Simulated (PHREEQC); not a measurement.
Part of a PHREEQC output (ion-association model, phreeqc.dat) (species under 1e-09 mol/kgw left out):

```
Initial solution 1.

-----------------------------Solution composition------------------------------

	Elements           Molality       Moles

	Ca                8.800e-05   8.800e-05
	F                 9.200e-03   9.200e-03
	Li                9.200e-03   9.200e-03
	S(6)              8.800e-05   8.800e-05

----------------------------Description of solution----------------------------

                                       pH  =   7.547      Charge balance
                                       pe  =   4.000
    Specific Conductance (µS/cm,  25°C)  = 823
                        Density (g/cm³)  =   0.99732
                               Volume (L)  =   1.00294
                        Activity of water  =   1.000
                 Ionic strength (mol/kgw)  =   9.545e-03
                       Mass of water (kg)  =   1.000e+00
                 Total alkalinity (eq/kg)  =  -1.676e-18
                       Temperature (°C)  =  25.00
                  Electrical balance (eq)  =   3.682e-15
 Percent error, 100*(Cat-|An|)/(Cat+|An|)  =   0.00
                               Iterations  =   4
                                  Total H  = 1.110124e+02
                                  Total O  = 5.550657e+01

----------------------------Distribution of species----------------------------

                                               Log       Log       Log    mole V
   Species          Molality    Activity  Molality  Activity     Gamma  cm³/mol

   OH-             3.955e-07   3.567e-07    -6.403    -6.448    -0.045     -4.04
   H+              3.101e-08   2.837e-08    -7.509    -7.547    -0.039      0.00
   H2O             5.551e+01   9.997e-01     1.744    -0.000     0.000     18.07
Ca            8.800e-05
   Ca+2            8.740e-05   5.907e-05    -4.058    -4.229    -0.170    -17.93
   CaSO4           6.000e-07   6.013e-07    -6.222    -6.221     0.001      7.50
F             9.200e-03
   F-              9.200e-03   8.298e-03    -2.036    -2.081    -0.045     -1.25
   HF              3.522e-07   3.530e-07    -6.453    -6.452     0.001     12.50
   HF2-            1.244e-08   1.124e-08    -7.905    -7.949    -0.044     22.12
Li            9.200e-03
   Li+             9.198e-03   8.354e-03    -2.036    -2.078    -0.042     -1.35
   LiSO4-          2.305e-06   2.088e-06    -5.637    -5.680    -0.043     (0)
S(6)          8.800e-05
   SO4-2           8.510e-05   5.725e-05    -4.070    -4.242    -0.172     14.76
   LiSO4-          2.305e-06   2.088e-06    -5.637    -5.680    -0.043     (0)
   CaSO4           6.000e-07   6.013e-07    -6.222    -6.221     0.001      7.50

------------------------------Saturation indices-------------------------------

  Phase               SI** log IAP   log K(298 K,   1 atm)

  Fluorite          2.21     -8.39  -10.60  CaF2
  Gypsum           -3.89     -8.47   -4.58  CaSO4:2H2O
  H2(g)           -23.14    -26.24   -3.10  H2
  H2O(g)           -1.50     -0.00    1.50  H2O
  O2(g)           -37.00    -39.89   -2.89  O2

**For a gas, SI = log10(fugacity). Fugacity = pressure * phi / 1 atm.
  For ideal gases, phi = 1.
```

Q: What share of the S does its main species hold, and what mean charge does dissolved S carry?

A: SO4-2 holds 97 % of the S; over all its species the charge per S is -1.96.

Precipitation was switched off in this run. Saturation is exceeded, for instance for Fluorite; the values hold only as long as no solid forms. Complexes and solids missing from the database can't appear. Rows of some solids may be left out of the saturation table. The pe isn't typed and stays at its default of 4, so the indices of metals, sulfur and redox gases mean little.
